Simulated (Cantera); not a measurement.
A perfectly stirred reactor is fed with C2H6 : O2 : N2 = 1 : 7.45 : 32 (molar parts), equivalence ratio 0.47, at 1580 Torr; it is adiabatic with a 373 K inlet, and is followed from long to short residence time, starting on the burning branch (τ in s: 0.036, 0.016, 0.0068, 0.003, 0.0013, 0.00057, 0.00025, 0.00011, 4.8e-05, 2.1e-05).

Cantera simulation using GRI-Mech 3.0 (53 species, 325 reactions); the numbers are that mechanism's predictions, not measurements.

Problem. What does this change do: inlet temperature 373 to 750 K?

Solution. 
```json
[
 {"quantity": "blow-out, bracketed by the residence times tried", "before": "burning at 6.80 ms, out at 3.00 ms", "after": "burning at 0.250 ms, out at 0.110 ms"},
 {"quantity": "x(C2H6) at τ = 36.0 ms", "before": "1.10e-5", "after": "2.17e-6"},
 {"quantity": "x(O2) at τ = 36.0 ms", "before": "0.0970", "after": "0.0964"},
 {"quantity": "x(HO2) at τ = 36.0 ms", "before": "1.13e-5", "after": "2.70e-6"},
 {"quantity": "x(CH2CO) at τ = 36.0 ms", "before": "1.62e-5", "after": "3.97e-6"},
 {"quantity": "x(H2) at τ = 36.0 ms", "before": "3.44e-5", "after": "5.24e-5"},
 {"quantity": "x(C2H6) at τ = 0.570 ms", "before": "0.0247", "after": "3.86e-5"},
 {"quantity": "x(O2) at τ = 0.570 ms", "before": "0.184", "after": "0.0988"},
 {"quantity": "x(HO2) at τ = 0.570 ms", "before": "<1e-12", "after": "2.91e-5"},
 {"quantity": "x(CH2CO) at τ = 0.570 ms", "before": "<1e-12", "after": "3.75e-5"},
 {"quantity": "x(H2) at τ = 0.570 ms", "before": "<1e-12", "after": "0.000614"}
]
```

Problem. What does this change do: N2 32 to 21 parts?

Solution. 
```csv
quantity,before,after
"blow-out, bracketed by the residence times tried","burning at 6.80 ms, out at 3.00 ms","burning at 0.250 ms, out at 0.110 ms"
x(C2H6) at τ = 36.0 ms,1.10e-5,2.66e-6
x(O2) at τ = 36.0 ms,0.0970,0.132
x(HO2) at τ = 36.0 ms,1.13e-5,3.36e-6
x(CH2CO) at τ = 36.0 ms,1.62e-5,5.20e-6
x(H2) at τ = 36.0 ms,3.44e-5,5.18e-5
x(C2H6) at τ = 0.570 ms,0.0247,5.13e-5
x(O2) at τ = 0.570 ms,0.184,0.135
x(HO2) at τ = 0.570 ms,<1e-12,4.11e-5
x(CH2CO) at τ = 0.570 ms,<1e-12,5.26e-5
x(H2) at τ = 0.570 ms,<1e-12,0.000636
```
